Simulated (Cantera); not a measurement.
A Cantera script and its output.

```python
import numpy as np
import cantera as ct

gas = ct.Solution("gri30.yaml", transport_model="multicomponent")
show = ['O', 'OH', 'NO']

rows = []
print(f"{'T/K':>7s}{'rho':>11s}{'cp':>10s}{'mu':>11s}{'lambda':>11s}{'Pr':>7s}" + "".join(f"{'D_' + s:>11s}" for s in show))
for T in [400, 650, 900, 1150, 1400, 1650, 1900]:
    gas.TPX = T, 22000, {'NH3': 0.8, 'CO': 0.23}
    Pr = gas.cp_mass * gas.viscosity / gas.thermal_conductivity
    D = [gas.mix_diff_coeffs_mole[gas.species_index(s)] for s in show]
    rows.append([gas.density, gas.cp_mass, gas.viscosity, gas.thermal_conductivity, Pr, *D])
    print(f"{T:7g}{gas.density:11.4e}{gas.cp_mass:10.1f}{gas.viscosity:11.4e}"
          f"{gas.thermal_conductivity:11.4e}{Pr:7.3f}" + "".join(f"{d:11.4e}" for d in D))
print("SI units: kg/m3, J/kg/K, Pa s, W/m/K, m2/s")
```

Output:

```
    T/K        rho        cp         mu     lambda     Pr        D_O       D_OH       D_NO
    400 1.2888e-01    1877.5 1.5823e-05 4.2286e-02  0.703 2.6932e-04 2.6493e-04 1.6915e-04
    650 7.9309e-02    2223.4 2.4690e-05 7.8599e-02  0.698 6.3573e-04 6.2535e-04 4.0387e-04
    900 5.7279e-02    2520.9 3.2676e-05 1.1782e-01  0.699 1.1119e-03 1.0937e-03 7.1010e-04
   1150 4.4827e-02    2777.6 3.9890e-05 1.5823e-01  0.700 1.6840e-03 1.6564e-03 1.0785e-03
   1400 3.6822e-02    2981.3 4.6485e-05 1.9771e-01  0.701 2.3434e-03 2.3051e-03 1.5033e-03
   1650 3.1243e-02    3145.5 5.2585e-05 2.3586e-01  0.701 3.0841e-03 3.0336e-03 1.9804e-03
   1900 2.7132e-02    3276.2 5.8285e-05 2.7225e-01  0.701 3.9015e-03 3.8376e-03 2.5069e-03
SI units: kg/m3, J/kg/K, Pa s, W/m/K, m2/s
```

Model: GRI-Mech 3.0 (53 species, 325 reactions), integrated in Cantera. Polar gases are described roughly by these parameters. The composition is frozen, though it would react at the higher temperatures.
